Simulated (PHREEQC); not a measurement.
Ultrapure water in contact with air or piping: speciation

Synthetic water in mg/L, 20 °C, pH 6.47, pe 10: Na 0.0281; K 0.000453; Ca 0.0277; Mg 0.00076; Cl 0.0316; S(6) as SO4 0.00857; Alkalinity as HCO3 0.0908; Si as SiO2 0.0014; Ni 0.00146; N(5) as NO3 0.000176; Cd 7.12e-05.

Valence states are taken as typed.

Computed with PHREEQC (ion-association model, wateq4f.dat).

Give the saturation index SI = log(IAP/K) of Quartz (SiO2), Chalcedony (SiO2), Ni(OH)2 (Ni(OH)2), before anything precipitates. Which could form?

Quartz -3.58; Chalcedony -4.02; Ni(OH)2 -5.09. All of them are undersaturated. (pH 6.47.)
